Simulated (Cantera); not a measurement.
A freely propagating, adiabatic, planar premixed flame of CH₄ : O₂ : N₂ = 1 : 1.43 : 6.57 (molar parts), unburnt at 575 K and 218 Torr; mixture-averaged transport, grid criteria slope 0.08 and curve 0.16, no radiation.

Computed with Cantera and GRI-Mech 3.0 (53 species, 325 reactions). Burning velocities carry a grid error of a few per cent, more on coarse grids.

Task: What does this change do: inlet temperature 575 to 675 K?

Result: 
```csv
quantity,before,after
laminar burning velocity,65.6 cm/s,101 cm/s
thermal thickness,1.71 mm,1.45 mm
peak x(C₂H₄),0.00145,0.00149
peak x(CH₂O),0.000863,0.000963
peak x(H₂O₂),4.42e-6,4.02e-6
```

Task: What does this change do: O2 1.43 to 1.9 parts?

Result: 
```
quantity                     before     after
------------------------  ---------  --------
laminar burning velocity  65.6 cm/s  172 cm/s
thermal thickness           1.71 mm  0.900 mm
peak x(C₂H₄)                0.00145  0.000638
peak x(CH₂O)               0.000863   0.00124
peak x(H₂O₂)                4.42e-6   4.30e-6
```

Task: What does this change do: inlet temperature 575 to 425 K?

Result: 
| quantity | before | after |
|---|---|---|
| laminar burning velocity | 65.6 cm/s | 29.9 cm/s |
| thermal thickness | 1.71 mm | 2.41 mm |
| peak x(C₂H₄) | 0.00145 | 0.00144 |
| peak x(CH₂O) | 0.000863 | 0.000725 |
| peak x(H₂O₂) | 4.42e-6 | 6.00e-6 |
